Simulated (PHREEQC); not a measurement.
PHREEQC input (ion-association model, wateq4f.dat):

```
SOLUTION 1
  temp 25
  units mol/kgw
  pH 7 charge
  F 0.517
  N(-3) 0.191
  Si 0.054
  S(6) 0.00067
END
```

Output (species under 1e-08 mol/kgw left out):

```
Initial solution 1.

-----------------------------Solution composition------------------------------

	Elements           Molality       Moles

	F                 5.170e-01   5.170e-01
	N(-3)             1.910e-01   1.910e-01
	S(6)              6.700e-04   6.700e-04
	Si                5.400e-02   5.400e-02

----------------------------Description of solution----------------------------

                                       pH  =   2.977      Charge balance
                                       pe  =   4.000
                        Activity of water  =   0.993
                 Ionic strength (mol/kgw)  =   2.465e-01
                       Mass of water (kg)  =   1.000e+00
                 Total alkalinity (eq/kg)  =  -3.273e-01
                       Temperature (°C)  =  25.00
                  Electrical balance (eq)  =   1.249e-16
 Percent error, 100*(Cat-|An|)/(Cat+|An|)  =   0.00
                               Iterations  =  13
                                  Total H  = 1.118878e+02
                                  Total O  = 5.550890e+01

----------------------------Distribution of species----------------------------

                                               Log       Log       Log    mole V
   Species          Molality    Activity  Molality  Activity     Gamma  cm³/mol

   H+              1.336e-03   1.055e-03    -2.874    -2.977    -0.103      0.00
   H2O             5.551e+01   9.930e-01     1.744    -0.003     0.000     18.07
F             5.170e-01
   HF              6.724e-02   7.117e-02    -1.172    -1.148     0.025     (0)
   F-              6.521e-02   4.499e-02    -1.186    -1.347    -0.161     (0)
   SiF6-2          5.400e-02   1.494e-02    -1.268    -1.826    -0.558     (0)
   HF2-            1.781e-02   1.228e-02    -1.749    -1.911    -0.161     (0)
   H2F2            1.247e-02   1.320e-02    -1.904    -1.879     0.025     (0)
N(-3)         1.910e-01
   NH4+            1.907e-01   1.409e-01    -0.720    -0.851    -0.131     (0)
   NH4SO4-         2.644e-04   1.918e-04    -3.578    -3.717    -0.139     (0)
   NH3             7.613e-08   7.613e-08    -7.118    -7.118     0.000     (0)
S(6)          6.700e-04
   SO4-2           3.905e-04   1.056e-04    -3.408    -3.976    -0.568     (0)
   NH4SO4-         2.644e-04   1.918e-04    -3.578    -3.717    -0.139     (0)
   HSO4-           1.516e-05   1.083e-05    -4.819    -4.965    -0.146     (0)
Si            5.400e-02
   SiF6-2          5.400e-02   1.494e-02    -1.268    -1.826    -0.558     (0)

------------------------------Saturation indices-------------------------------

  Phase               SI** log IAP   log K(298 K,   1 atm)

  Chalcedony       -8.47    -12.02   -3.55  SiO2
  Cristobalite     -8.44    -12.02   -3.59  SiO2
  H2(g)           -13.95    -17.10   -3.15  H2
  H2O(g)           -1.51     -0.00    1.51  H2O
  NH3(g)           -8.89     -7.12    1.77  NH3
  O2(g)           -55.29    -58.18   -2.89  O2
  Quartz           -8.04    -12.02   -3.98  SiO2
  Silicagel        -9.00    -12.02   -3.02  SiO2
  SiO2(a)          -9.31    -12.02   -2.71  SiO2

**For a gas, SI = log10(fugacity). Fugacity = pressure * phi / 1 atm.
  For ideal gases, phi = 1.
```

No solid was allowed to form. SiF6-2 is the database's only silicon fluoride. Rows of some solids may be left out of the saturation table. The pe isn't typed and stays at its default of 4, so the indices of metals, sulfur and redox gases mean little.
